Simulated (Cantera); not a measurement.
Source: NASA polynomial tables (part measured, part estimated), evaluated in Cantera. Values are per mole of reaction as written; species without (g) are pure solids or liquids, kept so even where they would boil at 1 bar. VO: taken at fixed stoichiometry.

2 V2O5 + 3 N2(g) → 4 VO + 6 NO(g)

| T (K) | ΔH° (kJ) | ΔS° (J/K) | ΔG° (kJ) | log10 K | condensed phases |
|---|---|---|---|---|---|
| 1448 | (withheld) | (withheld) | (withheld) | (withheld) | V2O5(l), VO(s) |
| 1548 | 1770.5 | 419.8 | 1120.6 | -37.81 | V2O5(l), VO(s) |
| 1648 | (withheld) | (withheld) | (withheld) | (withheld) | V2O5(l), VO(s) |
| 1748 | 1772.8 | 421.2 | 1036.5 | -30.97 | V2O5(l), VO(s) |
| 1848 | 1774.9 | 422.4 | 994.3 | -28.10 | V2O5(l), VO(s) |
| 1948 | 1777.7 | 423.8 | 952.0 | -25.53 | V2O5(l), VO(s) |
| 2048 | 1781.0 | 425.5 | 909.5 | -23.20 | V2O5(l), VO(s) |
| 2148 | (withheld) | (withheld) | (withheld) | (withheld) | V2O5(l), VO(l) |
| 2248 | 1995.9 | 529.7 | 805.0 | -18.71 | V2O5(l), VO(l) |
| 2348 | 1994.2 | 529.0 | 752.1 | -16.73 | V2O5(l), VO(l) |

Problem. Fill in the missing entries.

Solution. 
- 1448, ΔH° (kJ): 1770.3
- 1448, ΔS° (J/K): 419.7
- 1448, ΔG° (kJ): 1162.5
- 1448, log10 K: -41.94
- 1648, ΔH° (kJ): 1771.3
- 1648, ΔS° (J/K): 420.3
- 1648, ΔG° (kJ): 1078.6
- 1648, log10 K: -34.19
- 2148, ΔH° (kJ): 1997.7
- 2148, ΔS° (J/K): 530.5
- 2148, ΔG° (kJ): 858.0
- 2148, log10 K: -20.87
